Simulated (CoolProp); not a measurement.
The fluid at 293.15 K and 1.25 MPa (stagnation) flows isentropically through a choked orifice. The same conditions are run with several fluids, on thermodynamics alone (safety and materials aside).

Values from CoolProp's reference Helmholtz-energy equation of state of each fluid (nitrous oxide: Lemmon 2006; R13: Platzer 1990; CH3F (R41): Lemmon 2006; CHF3 (R23): Penoncello 2003; ethane: Bücker 2006). The equations of Platzer and Polt are older, rougher fits.

```json
[
 {"fluid": "nitrous oxide", "throat to inlet pressure ratio": "0.549", "mass flux (kg/(m² s))": "3650", "throat temperature (K)": "255.1"},
 {"fluid": "R13", "throat to inlet pressure ratio": "0.584", "mass flux (kg/(m² s))": "5500", "throat temperature (K)": "270.6"},
 {"fluid": "CH3F (R41)", "throat to inlet pressure ratio": "0.550", "mass flux (kg/(m² s))": "3290", "throat temperature (K)": "255.0"},
 {"fluid": "CHF3 (R23)", "throat to inlet pressure ratio": "0.568", "mass flux (kg/(m² s))": "4560", "throat temperature (K)": "264.1"},
 {"fluid": "ethane", "throat to inlet pressure ratio": "0.570", "mass flux (kg/(m² s))": "2970", "throat temperature (K)": "264.5"}
]
```
